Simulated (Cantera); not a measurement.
Cantera run:

```python
import numpy as np
import cantera as ct

gas_names = """
    N2 N2O
""".split()
cond_names = """
    Li2O(s) Li2O(L) Li(cr) Li(L)
""".split()


# ... load() reads the species with a 1 bar reference pressure and builds the phases ...
species = {s.name: s for s in load("nasa_gas.yaml", gas_names) + load("nasa_condensed.yaml", cond_names)}
# Each term lists the table entries of one substance; the one whose range holds T is used.
reactions = {
    'N2(g) + Li2O = N2O(g) + 2 Li':
        [(-1, ['N2']), (-1, ['Li2O(s)', 'Li2O(L)']), (1, ['N2O']), (2, ['Li(cr)', 'Li(L)'])],
}


def pick(names, T):
    return next(species[n] for n in names if species[n].thermo.min_temp <= T <= species[n].thermo.max_temp)


results = []
for label, terms in reactions.items():
    print(label)
    print("     T/K   dH/kJ  dS/(J/K)   dG/kJ   log10 K")
    for T in [300, 1425, 1475, 1525, 1575, 1625, 1675, 1725, 1775, 1825, 1875]:
        used = [(nu, pick(names, T)) for nu, names in terms]
        dH = sum(nu * s.thermo.h(T) for nu, s in used) / 1e6
        dS = sum(nu * s.thermo.s(T) for nu, s in used) / 1e3
        dG = dH - T * dS / 1e3
        logK = -dG * 1e6 / (ct.gas_constant * T * np.log(10))
        results.append((label, T, dH, dS, dG, logK, [s.name for _, s in used]))
        print(f"{T:8g} {dH:8.1f} {dS:8.1f} {dG:8.1f} {logK:8.2f}")
```

It prints:

```
N2(g) + Li2O = N2O(g) + 2 Li
     T/K   dH/kJ  dS/(J/K)   dG/kJ   log10 K
     300    680.3     48.7    665.7  -115.90
    1425    682.7     61.7    594.8   -21.80
    1475    682.1     61.2    591.7   -20.95
    1525    681.4     60.8    588.7   -20.16
    1575    680.7     60.4    585.7   -19.42
    1625    680.0     59.9    582.6   -18.73
    1675    679.3     59.5    579.7   -18.08
    1725    678.6     59.1    576.7   -17.46
    1775    677.9     58.7    573.8   -16.88
    1825    677.3     58.3    570.8   -16.34
    1875    618.0     26.2    568.9   -15.85
```

Source: NASA polynomial tables (part measured, part estimated), evaluated in Cantera. Condensed species are held in their standard states even where they would react or evaporate.
